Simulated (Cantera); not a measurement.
Charge: 1 mol Ti(NMe₂)₄, 0.21 mol CH₄, 2.9 mol N₂, held at 1948 K and 7.50 Torr.

Method: chemical equilibrium by Gibbs-energy minimisation in Cantera with the NASA 1993 tables (ideal gas, pure condensed phases). Candidate condensed phases: C, C₆H₆, C₇H₈, C₈H₁₈, Ti, TiC, TiN; 93 gas species. The feed counts by its element totals alone. TiC: taken at fixed stoichiometry. The numbers say what is thermodynamically allowed, not how fast it happens.

Problem. What is the equilibrium state?

Solution. 
```json
{
 "x(H₂)": "0.706",
 "x(N₂)": "0.279",
 "x(H)": "0.00949",
 "x(HCN)": "0.00530",
 "x(C₂H₂ (acetylene))": "0.000380",
 "x(HNC)": "0.000273",
 "x(CH₄)": "2.44e-6",
 "x(CN)": "1.48e-6",
 "n(C(graphite))": "7.10 mol",
 "n(TiC(s))": "1.00 mol",
 "gas_amount": "17.40 mol",
 "log10 activity of Ti(l) (absent)": "-4.26"
}
```
